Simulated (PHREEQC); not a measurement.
Part of a PHREEQC output (Pitzer model, pitzer.dat) (species under 1e-09 mol/kgw left out):

```
Initial solution 1.

-----------------------------Solution composition------------------------------

	Elements           Molality       Moles

	C(4)              1.966e-05   1.966e-05  Equilibrium with CO2(g)
	Cl                1.400e+00   1.400e+00
	Li                1.400e+00   1.400e+00
	Si                2.200e-05   2.200e-05

----------------------------Description of solution----------------------------

                                       pH  =   5.313      Charge balance
                                       pe  =   4.000
    Specific Conductance (µS/cm,  20°C)  = 84044
                        Density (g/cm³)  =   1.03069
                               Volume (L)  =   1.02781
                        Activity of water  =   0.948
                 Ionic strength (mol/kgw)  =   1.400e+00
                       Mass of water (kg)  =   1.000e+00
                 Total alkalinity (eq/kg)  =   4.870e-17
                       Total CO2 (mol/kg)  =   1.966e-05
                       Temperature (°C)  =  20.00
                  Electrical balance (eq)  =  -9.801e-12
 Percent error, 100*(Cat-|An|)/(Cat+|An|)  =  -0.00
                               Iterations  =  25
                         Gamma iterations  =   5
                      Osmotic coefficient  =   1.06804
                         Density of water  =   0.99820
                                  Total H  = 1.110125e+02
                                  Total O  = 5.550635e+01

----------------------------Distribution of species----------------------------

                                                    MacInnes  MacInnes
                                MacInnes       Log       Log       Log    mole V
   Species          Molality    Activity  Molality  Activity     Gamma  cm³/mol

   H+              3.851e-06   4.864e-06    -5.414    -5.313     0.101      0.00
   OH-             4.325e-09   1.333e-09    -8.364    -8.875    -0.511     -1.77
   H2O             5.551e+01   9.475e-01     1.744    -0.023     0.000     18.05
C(4)          1.966e-05
   CO2             1.581e-05   1.559e-05    -4.801    -4.807    -0.006     34.19
   HCO3-           3.842e-06   1.291e-06    -5.415    -5.889    -0.474     27.86
Cl            1.400e+00
   Cl-             1.400e+00   8.176e-01     0.146    -0.087    -0.234     18.91
Li            1.400e+00
   Li+             1.400e+00   1.655e+00     0.146     0.219     0.073     -0.34
Si            2.200e-05
   H4SiO4          2.200e-05   3.159e-05    -4.658    -4.500     0.157     52.53
   H3SiO4-         2.589e-09   8.001e-10    -8.587    -9.097    -0.510     28.87

------------------------------Saturation indices-------------------------------

  Phase               SI** log IAP   log K(293 K,   1 atm)

  Chalcedony       -0.84     -4.45   -3.61  SiO2
  CO2(g)           -3.40     -4.81   -1.41  CO2	 Pressure   0.0 atm, phi 1.000
  H2O(g)           -1.66     -0.02    1.63  H2O
  Quartz           -0.40     -4.45   -4.05  SiO2
  SiO2(a)          -1.75     -4.45   -2.71  SiO2

**For a gas, SI = log10(fugacity). Fugacity = pressure * phi / 1 atm.
  For ideal gases, phi = 1.
```

### Question
What share of the C does its main species hold, and what mean charge does dissolved C carry?

### Answer
CO2 holds 80 % of the C; over all its species the charge per C is -0.20.

Precipitation was switched off in this run. In brines, pH and single-ion activities rest on the MacInnes convention. Rows of some solids may be left out of the saturation table. The pe isn't typed and stays at its default of 4, so the indices of metals, sulfur and redox gases mean little.
